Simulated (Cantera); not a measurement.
Input: 1 mol SiC, 0.066 mol CO₂, 2 mol N₂, at 1575 K and 1.33 mbar.

Method: chemical equilibrium by Gibbs-energy minimisation in Cantera with the NASA 1993 tables (ideal gas, pure condensed phases). Candidate condensed phases: C, Si, SiC, SiO₂, Si₂N₂O, Si₃N₄; 34 gas species. Mutual solubility and eutectic melting of coexisting phases are not modelled. Kinetics and transport are ignored.

Base state: N₂ 0.943, CO 0.0496, SiO 0.00766 (mole fractions); condensed: SiC(s) + Si₂N₂O(s).

**Question.** What changes in the equilibrium state with this change: CO₂ from 0.066 to 0.65 mol?

**Answer.** 
```json
[
 {"species": "N₂", "before": "0.943", "after": "0.619"},
 {"species": "CO", "before": "0.0496", "after": "0.361"},
 {"species": "SiO", "before": "0.00766", "after": "0.0197"},
 {"species": "SiC(s), mol", "before": "0.961", "after": "0.586"},
 {"species": "Si₂N₂O(s), mol", "before": "0.0112", "after": "0.178"}
]
```

**Question.** What changes in the equilibrium state with this change: temperature from 1575 K to 1823.15 K?

**Answer.** 
| species | before | after |
|---|---|---|
| N₂ | 0.943 | 0.937 |
| CO | 0.0496 | 0.0467 |
| SiO | 0.00766 | 0.0151 |
| Si | 3.17e-6 | 0.000656 |
| SiC(s), mol | 0.961 | 0.966 |
| Si₂N₂O(s), mol | 0.0112 | 0 |
